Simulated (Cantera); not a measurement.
Feed: 1 mol CHF3, 0.017 mol F2, held at 2775 K and 0.0290 bar.

These are equilibrium values from Cantera (NASA tables, ideal gas, pure condensed phases), not measurements of a reactor. Candidate condensed phases: C, C6H6, C7H8, C8H18; 95 gas species. Rates play no part.

Base state: F 0.467, HF 0.371, CF2 0.126, CF 0.0325, CF3 0.000838, C3 0.000798, H 0.000612, CF4 0.000395 (mole fractions); condensed: C(graphite).

### Question
What changes in the equilibrium state with this change: pressure from 0.0290 bar to 0.100 bar?

### Answer
```
species             before    after
----------------  --------  -------
HF                   0.371    0.410
F                    0.467    0.335
CF2                  0.126    0.224
CF                  0.0325   0.0233
CF4               0.000395  0.00427
CF3               0.000838  0.00367
C(graphite), mol     0.562    0.375
```
Gases not in the tables: C2F6 and larger saturated fluorocarbons.
